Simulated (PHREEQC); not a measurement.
Part of a PHREEQC output (ion-association model, phreeqc.dat) (species under 1e-09 mol/kgw left out):

```
Initial solution 1.

-----------------------------Solution composition------------------------------

	Elements           Molality       Moles

	B                 2.360e-04   2.360e-04
	Cl                2.400e-04   2.400e-04
	Na                3.580e-04   3.580e-04
	P                 3.400e-02   3.400e-02

----------------------------Description of solution----------------------------

                                       pH  =   1.915      Charge balance
                                       pe  =   4.000
    Specific Conductance (µS/cm,  20°C)  = 4245
                        Density (g/cm³)  =   1.00013
                               Volume (L)  =   1.00323
                        Activity of water  =   0.999
                 Ionic strength (mol/kgw)  =   1.383e-02
                       Mass of water (kg)  =   1.000e+00
                 Total alkalinity (eq/kg)  =  -3.388e-02
                       Temperature (°C)  =  20.00
                  Electrical balance (eq)  =  -3.840e-11
 Percent error, 100*(Cat-|An|)/(Cat+|An|)  =  -0.00
                               Iterations  =  10
                                  Total H  = 1.111150e+02
                                  Total O  = 5.564292e+01

----------------------------Distribution of species----------------------------

                                               Log       Log       Log    mole V
   Species          Molality    Activity  Molality  Activity     Gamma  cm³/mol

   H+              1.348e-02   1.217e-02    -1.870    -1.915    -0.044      0.00
   H2O             5.551e+01   9.992e-01     1.744    -0.000     0.000     18.05
B             2.360e-04
   H3BO3           2.360e-04   2.368e-04    -3.627    -3.626     0.001     38.83
Cl            2.400e-04
   Cl-             2.400e-04   2.129e-04    -3.620    -3.672    -0.052     17.98
Na            3.580e-04
   Na+             3.580e-04   3.189e-04    -3.446    -3.496    -0.050     -1.64
P             3.400e-02
   H3PO4           2.041e-02   2.047e-02    -1.690    -1.689     0.001     47.12
   H2PO4-          1.359e-02   1.214e-02    -1.867    -1.916    -0.049     33.41
   HPO4-2          9.524e-08   6.016e-08    -7.021    -7.221    -0.199      7.16

------------------------------Saturation indices-------------------------------

  Phase               SI** log IAP   log K(293 K,   1 atm)

  H2(g)           -11.87    -14.96   -3.09  H2
  H2O(g)           -1.63     -0.00    1.63  H2O
  Halite           -8.73     -7.17    1.57  NaCl
  O2(g)           -61.25    -64.11   -2.85  O2

**For a gas, SI = log10(fugacity). Fugacity = pressure * phi / 1 atm.
  For ideal gases, phi = 1.
```

### Question
What share of the P does its main species hold, and what mean charge does dissolved P carry?

### Answer
H3PO4 holds 60 % of the P; over all its species the charge per P is -0.40.

Precipitation was switched off in this run. Rows of some solids may be left out of the saturation table. The pe isn't typed and stays at its default of 4, so the indices of metals, sulfur and redox gases mean little.
